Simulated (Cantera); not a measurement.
What does this Cantera script print?

```python
import numpy as np
import cantera as ct

gas_names = """
    N2O NO2 B2O2 O3 NO
""".split()
cond_names = """
    B(b) B(L) BN(s)
""".split()


# ... load() reads the species with a 1 bar reference pressure and builds the phases ...
species = {s.name: s for s in load("nasa_gas.yaml", gas_names) + load("nasa_condensed.yaml", cond_names)}
# Each term lists the table entries of one substance; the one whose range holds T is used.
reactions = {
    '3 B + 2 N2O(g) = 3 BN + NO2(g)':
        [(-3, ['B(b)', 'B(L)']), (-2, ['N2O']), (3, ['BN(s)']), (1, ['NO2'])],
    'N2O(g) + B2O2(g) = 2 BN + O3(g)':
        [(-1, ['N2O']), (-1, ['B2O2']), (2, ['BN(s)']), (1, ['O3'])],
    '2 BN + B2O2(g) = 4 B + 2 NO(g)':
        [(-2, ['BN(s)']), (-1, ['B2O2']), (4, ['B(b)', 'B(L)']), (2, ['NO'])],
}


def pick(names, T):
    return next(species[n] for n in names if species[n].thermo.min_temp <= T <= species[n].thermo.max_temp)


results = []
for label, terms in reactions.items():
    print(label)
    print("     T/K   dH/kJ  dS/(J/K)   dG/kJ   log10 K")
    for T in [300, 598, 673, 748, 823, 898, 973, 1048, 1123, 1198]:
        used = [(nu, pick(names, T)) for nu, names in terms]
        dH = sum(nu * s.thermo.h(T) for nu, s in used) / 1e6
        dS = sum(nu * s.thermo.s(T) for nu, s in used) / 1e3
        dG = dH - T * dS / 1e3
        logK = -dG * 1e6 / (ct.gas_constant * T * np.log(10))
        results.append((label, T, dH, dS, dG, logK, [s.name for _, s in used]))
        print(f"{T:8g} {dH:8.1f} {dS:8.1f} {dG:8.1f} {logK:8.2f}")
```

It prints:

```
3 B + 2 N2O(g) = 3 BN + NO2(g)
     T/K   dH/kJ  dS/(J/K)   dG/kJ   log10 K
     300   -881.8   -173.1   -829.9   144.49
     598   -885.2   -181.4   -776.8    67.85
     673   -885.7   -182.1   -763.1    59.23
     748   -886.1   -182.6   -749.5    52.34
     823   -886.3   -182.9   -735.7    46.70
     898   -886.5   -183.1   -722.0    42.00
     973   -886.5   -183.2   -708.3    38.02
    1048   -886.5   -183.1   -694.5    34.62
    1123   -886.4   -183.1   -680.8    31.67
    1198   -886.3   -183.0   -667.1    29.09
N2O(g) + B2O2(g) = 2 BN + O3(g)
     T/K   dH/kJ  dS/(J/K)   dG/kJ   log10 K
     300     14.4   -194.1     72.6   -12.64
     598     12.5   -199.3    131.7   -11.50
     673     12.8   -198.8    146.6   -11.38
     748     13.2   -198.2    161.5   -11.28
     823     13.8   -197.5    176.3   -11.19
     898     14.5   -196.7    191.1   -11.12
     973     15.2   -195.9    205.8   -11.05
    1048     16.1   -195.0    220.5   -10.99
    1123     17.0   -194.2    235.1   -10.93
    1198     17.8   -193.5    249.6   -10.88
2 BN + B2O2(g) = 4 B + 2 NO(g)
     T/K   dH/kJ  dS/(J/K)   dG/kJ   log10 K
     300   1140.4    172.7   1088.6  -189.54
     598   1142.4    177.4   1036.3   -90.52
     673   1142.8    178.0   1023.0   -79.40
     748   1143.1    178.5   1009.6   -70.50
     823   1143.4    178.8    996.2   -63.23
     898   1143.6    179.1    982.8   -57.17
     973   1143.8    179.3    969.4   -52.04
    1048   1143.9    179.4    955.9   -47.64
    1123   1144.0    179.5    942.4   -43.84
    1198   1144.1    179.6    929.0   -40.50
```

Cantera with NASA thermochemical tables; ideal gases at 1 bar, condensed phases pure. Condensed species are held in their standard states even where they would react or evaporate.
